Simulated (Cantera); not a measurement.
Standard-state values (1 bar) from the NASA 1993 polynomials, evaluated with Cantera. Values are per mole of reaction as written; species without (g) are pure solids or liquids, kept so even where they would boil at 1 bar.

C + S2(g) → CS2(g)

```
T (K)    ΔH° (kJ)   ΔS° (J/K)    ΔG° (kJ)     log10 K
-----  ----------  ----------  ----------  ----------
350         -11.2         4.7       -12.9        1.92
450    (withheld)  (withheld)  (withheld)  (withheld)
550         -10.5         6.2       -14.0        1.33
650         -10.3         6.6       -14.6        1.17
750    (withheld)  (withheld)  (withheld)  (withheld)
850         -10.1         7.0       -16.0        0.98
950    (withheld)  (withheld)  (withheld)  (withheld)
1050         -9.9         7.1       -17.4        0.86
1150   (withheld)  (withheld)  (withheld)  (withheld)
1250         -9.9         7.1       -18.8        0.79
```

Q: Complete the blanks.

A: 
- 450, ΔH° (kJ): -10.8
- 450, ΔS° (J/K): 5.6
- 450, ΔG° (kJ): -13.4
- 450, log10 K: 1.55
- 750, ΔH° (kJ): -10.2
- 750, ΔS° (J/K): 6.8
- 750, ΔG° (kJ): -15.3
- 750, log10 K: 1.06
- 950, ΔH° (kJ): -10.0
- 950, ΔS° (J/K): 7.1
- 950, ΔG° (kJ): -16.7
- 950, log10 K: 0.92
- 1150, ΔH° (kJ): -9.9
- 1150, ΔS° (J/K): 7.1
- 1150, ΔG° (kJ): -18.1
- 1150, log10 K: 0.82
